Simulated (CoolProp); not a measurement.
The fluid at 270.58 K and 1.76 MPa (liquid) is heated at constant pressure to 305.2 K. The same conditions are run with several fluids, on thermodynamics alone (safety and materials aside).

Values from CoolProp's reference Helmholtz-energy equation of state of each fluid (CF3OCH3 (HFE-143m): Akasaka 2012; R125: Lemmon 2005; R365MFC: Lemmon 2016; n-dodecane: Lemmon 2004; n-nonane: Lemmon 2006).

```tsv
fluid	heat (kJ/kg)	final density (kg/m³)
CF3OCH3 (HFE-143m)	49.5	1070
R125	45.9	1150
R365MFC	46.9	1250
n-dodecane	75.5	742
n-nonane	75.1	710
```
